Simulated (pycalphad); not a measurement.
**Phase fractions of Si-4.62Mn (at.%)**

Source of the numbers: pycalphad with the COST 507 light-alloy database (1999); pressure 1 atm. The data set is of 1999 and partly superseded. Phase fractions are per mole of atoms. Kinetics are ignored, which matters at the lower temperatures.

```csv
T (K),LIQUID,DIAMOND_A4,MN11SI19
1670,1.000,-,-
1590,0.274,0.726,-
1510,0.178,0.822,-
1430,0.145,0.855,-
1350,-,0.874,0.126
1270,-,0.874,0.126
1190,-,0.874,0.126
1110,-,0.874,0.126
1030,-,0.874,0.126
950,-,0.874,0.126
870,-,0.874,0.126
790,-,0.874,0.126
710,-,0.874,0.126
630,-,0.874,0.126
550,-,0.874,0.126
```

Database names, with the compositions (at.%) that they take in these runs: MN11SI19: Si 63 Mn 37. DIAMOND_A4 is diamond (Si).
